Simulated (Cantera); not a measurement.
Charge: 1 mol FeS, 0.96 mol SO2, 0.56 mol H2O.

Cantera equilibrium calculation (NASA polynomials, part measured and part estimated; ideal gas, pure solids and liquids). Candidate condensed phases: Fe, FeO, Fe(OH)2, Fe(OH)3, FeS, FeSO4, FeS2, Fe2O3, Fe2(SO4)3, Fe3O4, H2O, H2SO4, S; 22 gas species. Metal and sulfide melt together well below either melting point, which pure phases cannot show. Mutual solubility and eutectic melting of coexisting phases are not modelled. The tables' stoichiometric FeO is somewhat more stable than real wüstite, so its field is too wide. FeO, FeS: taken at fixed stoichiometry. Rates play no part.

Stable condensed phases, one row left out:

```
T in °C \ P in Pa
            1000    2600    6700   17000   45000  120000  300000  770000 2000000
   1352        A       A       A       A       A       A       A       A       A
   1277        A       A       A       A       A       A       A       A       B
   1202        A       A       A       A       A       A       A       B       B
   1127        A       A       A       A       A       B       B       B       B
    977        A       B       B       B       B       B       B       B       B
    902        B       B       B       B       B       B       B       B       B
    827        B       B       B       B       B       B       B       B       B
    752        B       B       B       B       B       B       B       B       B
    677        B       B       B       B       B       B       B       B       C
    602        B       B       B       B       C       C       C       C       C
    527        C       C       C       C       C       C       C       C       C
```

A: FeO + FeS; B: FeS + Fe3O4; C: FeS2 + Fe3O4.

### Question
Give the row for 1052 °C.

### Answer
1000: FeO + FeS; 2600: FeO + FeS; 6700: FeO + FeS; 17000: FeS + Fe3O4; 45000: FeS + Fe3O4; 120000: FeS + Fe3O4; 300000: FeS + Fe3O4; 770000: FeS + Fe3O4; 2000000: FeS + Fe3O4.
